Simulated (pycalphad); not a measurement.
All values are pycalphad results on the COST 507 light-alloy database (1999) (1 atm), not direct measurements. The data set is of 1999 and partly superseded. Diffusion is slow at the low end, where real alloys seldom reach equilibrium.

**Question.** How does the equilibrium phase assembly of Cu-30.31Si (wt.%) change on cooling from 2350 K to 510 K?

**Answer.** 
| T (K) | phases above | phases below |
|---|---|---|
| 1337.0 | LIQUID | DIAMOND_A4 + LIQUID |
| 1073.6 | DIAMOND_A4 + LIQUID | CU19SI6_ETA + DIAMOND_A4 |
Changes were sought between steps of 40 K, so a narrower field can be missed.

Database names, with the compositions (at.%) that they take in these runs: CU19SI6_ETA: Cu 76 Si 24. DIAMOND_A4 is diamond (Si).
